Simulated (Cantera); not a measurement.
# Adiabatic ignition

An adiabatic, constant-volume homogeneous reactor starts with 1.57 % C2H4, 10.9 % O2, 87.5 % N2, equivalence ratio 0.43, at 1350 K and 3750 Torr.

Model: GRI-Mech 3.0 (53 species, 325 reactions), integrated in Cantera. GRI-Mech 3.0 was tuned for natural gas; its chemistry of ethylene as a main component is partial and can be far from experiment.

```tsv
t (s)	T (K)	P (bar)	x C2H4	x O2	x CO2	x C2H2	x HCN
9.00e-6	1350	5.00	0.0157	0.109	<1e-12	1.32e-7	<1e-12
2.88e-5	1350	5.00	0.0157	0.109	2.24e-9	7.19e-7	<1e-12
9.19e-5	2021	7.51	<1e-12	0.0629	0.0277	<1e-12	1.05e-12
0.000294	2076	7.69	<1e-12	0.0622	0.0311	<1e-12	<1e-12
0.000939	2078	7.70	<1e-12	0.0622	0.0312	<1e-12	<1e-12
0.00300	2078	7.70	<1e-12	0.0622	0.0312	<1e-12	<1e-12
0.00959	2077	7.70	<1e-12	0.0621	0.0312	<1e-12	<1e-12
0.0306	2077	7.69	<1e-12	0.0620	0.0312	<1e-12	<1e-12
0.0979	2074	7.69	<1e-12	0.0617	0.0312	<1e-12	<1e-12
0.313	2069	7.67	<1e-12	0.0608	0.0312	<1e-12	<1e-12
1.00	2064	7.64	<1e-12	0.0599	0.0312	<1e-12	<1e-12
```
x: mole fraction; the columns are a selection and need not sum to one.

```yaml
time_of_steepest_temperature_rise: 50.9 µs
temperature at 1.00 s: 2064 K
equilibrium_temperature: 2062 K
x(C2H4) at 1.00 s: <1e-12 (gas-phase equilibrium <1e-12)
x(O2) at 1.00 s: 0.0599 (gas-phase equilibrium 0.0597)
x(CO2) at 1.00 s: 0.0312 (gas-phase equilibrium 0.0312)
```
